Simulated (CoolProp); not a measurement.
A single-stage vapour-compression cycle with isopentane: evaporating at 268.15 K (dew point), condensing at 306.15 K (bubble point), superheat 10 K, subcooling 2 K, compressor efficiency 0.9, no pressure losses. Each further row changes one setting.

Computed with CoolProp (reference Helmholtz-energy equation of state, Lemmon 2006). It is a short technical equation, of lower accuracy than the large ones.

| case | cooling COP | pressure ratio | discharge temperature (K) | refrigerating effect (kJ/kg) | volumetric capacity (kJ/m³) |
|---|---|---|---|---|---|
| as stated | [?] | 4.36 | 313.5 | 303 | 266 |
| evaporating temperature 273.15 K | 6.73 | 3.50 | [?] | [?] | 335 |
| condensing temperature 301.15 K | [?] | [?] | 309.3 | 314 | 276 |
| subcooling 7 K | 5.84 | 4.36 | 313.5 | 314 | 276 |
| superheat 20 K | 5.70 | 4.36 | [?] | [?] | 270 |
| compressor efficiency 0.8 | 5.00 | 4.36 | 317.2 | 303 | 266 |

**Question.** What belongs in the gaps?

**Answer.** 
- as stated, cooling COP: 5.62
- evaporating temperature 273.15 K, discharge temperature (K): 313.3
- evaporating temperature 273.15 K, refrigerating effect (kJ/kg): 310
- condensing temperature 301.15 K, cooling COP: 6.62
- condensing temperature 301.15 K, pressure ratio: 3.68
- superheat 20 K, discharge temperature (K): 323.5
- superheat 20 K, refrigerating effect (kJ/kg): 319
